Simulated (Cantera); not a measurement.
Ignition delay

Mixture: C₂H₄ : O₂ : N₂ = 1 : 1.9 : 9.4 (molar parts), equivalence ratio 1.6, at 4.93 atm, adiabatic and at constant volume. Ignition delay is the time to a rise of 400 K.

Cantera simulation using GRI-Mech 3.0 (53 species, 325 reactions); the numbers are that mechanism's predictions, not measurements. GRI-Mech 3.0 was tuned for natural gas; its chemistry of ethylene as a main component is partial and can be far from experiment.

```csv
T0 (K),delay (ms)
1075,27.6
1150,3.57
1225,0.464
1300,0.0833
1375,0.0237
1450,0.0115
1525,0.00712
1600,0.00498
```

```json
{
 "apparent activation energy between 1450 and 1600 K": "110 kJ/mol"
}
```
